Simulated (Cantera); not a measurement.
**Reactions in the system B-Cl-H-N**

Source: NASA polynomial tables (part measured, part estimated), evaluated in Cantera. Values are per mole of reaction as written; species without (g) are pure solids or liquids, kept so even where they would boil at 1 bar.

3 N2(g) + 12 H2(g) + 2 BCl3(g) = 2 B + 6 NH4Cl

| T (K) | ΔH° (kJ) | ΔS° (J/K) | ΔG° (kJ) | log10 K |
|---|---|---|---|---|
| 300 | -1081.5 | -2141.9 | -438.9 | 76.42 |
| 475 | -1049.5 | -2070.0 | -66.3 | 7.29 |
| 525 | -1049.8 | -2070.5 | 37.2 | -3.70 |
| 575 | -1048.4 | -2068.0 | 140.7 | -12.78 |
| 625 | -1045.4 | -2063.0 | 244.0 | -20.39 |
| 675 | -1040.8 | -2055.9 | 347.0 | -26.85 |
